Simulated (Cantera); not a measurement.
## Silicon carbide growth: SiH4 + C3H8 + H2

Charge: 1 mol SiH4, 0.76 mol C3H8, 340 mol H2.

Cantera equilibrium calculation (NASA polynomials, part measured and part estimated; ideal gas, pure solids and liquids). Candidate condensed phases: C, C6H6, C7H8, C8H18, Si, SiC; 87 gas species. Kinetics and transport are ignored.

Stable condensed phases:

```
T in K \ P in Pa
            100    240    560   1300   3200   7500  18000  42000 100000
   2275       A      A      A      A      A      B      B      B      B
   2225       C      C      C      C      B      B      B      B      B
   2175       C      C      C      D      D      B      B      B      B
   2125       C      C      C      D      D      D      D      D      D
   2075       C      C      D      D      D      D      D      D      D
   2025       C      D      D      D      D      D      D      D      D
   1975       D      D      D      D      D      D      D      D      D
   1925       D      D      D      D      D      D      D      D      D
   1875       D      D      D      D      D      D      D      D      D
   1825       D      D      D      D      D      D      D      D      D
   1775       D      D      D      D      D      D      D      D      D
   1725       D      D      D      D      D      D      D      D      D
```

A: gas only; B: SiC; C: C; D: C + SiC.
